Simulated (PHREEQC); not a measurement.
PHREEQC input (ion-association model, phreeqc.dat):

```
SOLUTION 1
  temp 25
  units mmol/kgw
  pH 7 charge
  P 15
  K 15
  Si 0.19
END
```

Output (species under 1e-10 mol/kgw left out):

```
Initial solution 1.

-----------------------------Solution composition------------------------------

	Elements           Molality       Moles

	K                 1.500e-02   1.500e-02
	P                 1.500e-02   1.500e-02
	Si                1.900e-04   1.900e-04

----------------------------Description of solution----------------------------

                                       pH  =   4.677      Charge balance
                                       pe  =   4.000
    Specific Conductance (µS/cm,  25°C)  = 1462
                        Density (g/cm³)  =   0.99845
                               Volume (L)  =   1.00361
                        Activity of water  =   0.999
                 Ionic strength (mol/kgw)  =   1.509e-02
                       Mass of water (kg)  =   1.000e+00
                 Total alkalinity (eq/kg)  =  -6.818e-12
                       Temperature (°C)  =  25.00
                  Electrical balance (eq)  =   1.861e-11
 Percent error, 100*(Cat-|An|)/(Cat+|An|)  =   0.00
                               Iterations  =   9
                                  Total H  = 1.110432e+02
                                  Total O  = 5.556698e+01

----------------------------Distribution of species----------------------------

                                               Log       Log       Log    mole V
   Species          Molality    Activity  Molality  Activity     Gamma  cm³/mol

   H+              2.339e-05   2.104e-05    -4.631    -4.677    -0.046      0.00
   OH-             5.456e-10   4.808e-10    -9.263    -9.318    -0.055     -4.01
   H2O             5.551e+01   9.995e-01     1.744    -0.000     0.000     18.07
K             1.500e-02
   K+              1.500e-02   1.322e-02    -1.824    -1.879    -0.055      9.09
   KHPO4-          1.133e-06   1.007e-06    -5.946    -5.997    -0.051     38.21
P             1.500e-02
   H2PO4-          1.489e-02   1.323e-02    -1.827    -1.878    -0.051     33.31
   HPO4-2          6.310e-05   3.904e-05    -4.200    -4.408    -0.209      7.05
   H3PO4           4.085e-05   4.099e-05    -4.389    -4.387     0.002     47.41
   KHPO4-          1.133e-06   1.007e-06    -5.946    -5.997    -0.051     38.21
Si            1.900e-04
   H4SiO4          1.900e-04   1.907e-04    -3.721    -3.720     0.002     52.08
   H3SiO4-         1.513e-09   1.336e-09    -8.820    -8.874    -0.054     28.06

------------------------------Saturation indices-------------------------------

  Phase               SI** log IAP   log K(298 K,   1 atm)

  Chalcedony       -0.17     -3.72   -3.55  SiO2
  H2(g)           -17.40    -20.50   -3.10  H2
  H2O(g)           -1.50     -0.00    1.50  H2O
  O2(g)           -48.48    -51.37   -2.89  O2
  Quartz            0.26     -3.72   -3.98  SiO2
  SiO2(a)          -1.01     -3.72   -2.71  SiO2

**For a gas, SI = log10(fugacity). Fugacity = pressure * phi / 1 atm.
  For ideal gases, phi = 1.
```

This is a speciation only: nothing precipitates in the calculation. Saturation is exceeded, for instance for Quartz (slow to form); the values hold only as long as no solid forms. Species that the database lacks are ignored. Rows of some solids may be left out of the saturation table. The pe isn't typed and stays at its default of 4, so the indices of metals, sulfur and redox gases mean little.
